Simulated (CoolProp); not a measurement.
A single-stage vapour-compression cycle with the fluid: evaporating at 327.15 K (dew point), condensing at 367.15 K (bubble point), superheat 5 K, subcooling 5 K, compressor efficiency 0.85, no pressure losses. The same conditions are run with several fluids, on thermodynamics alone (safety and materials aside).

Computed with CoolProp (reference Helmholtz-energy equation of state of each fluid (R124: de Vries 1995; R1234ze(Z): Akasaka 2019; R365MFC: Lemmon 2016; ammonia: Gao 2020; isobutene: Lemmon 2005; n-perfluoropentane: Gao 2022)).

```csv
fluid,cooling COP,pressure ratio,discharge temperature (K),refrigerating effect (kJ/kg),volumetric capacity (kJ/m³)
R124,5.17,2.46,372.1,87.1,…
R1234ze(Z),5.78,2.70,372.7,141,2920
R365MFC,…,3.12,367.1,135,1250
ammonia,5.56,2.46,…,859,14600
isobutene,5.58,2.41,370.6,239,3820
n-perfluoropentane,4.83,2.90,367.2,47.0,1250
```

Q: What belongs in the gaps?

A: 
- R124, volumetric capacity (kJ/m³): 4490
- R365MFC, cooling COP: 5.83
- ammonia, discharge temperature (K): 414.5

The compression ends wet for: R365MFC; n-perfluoropentane.
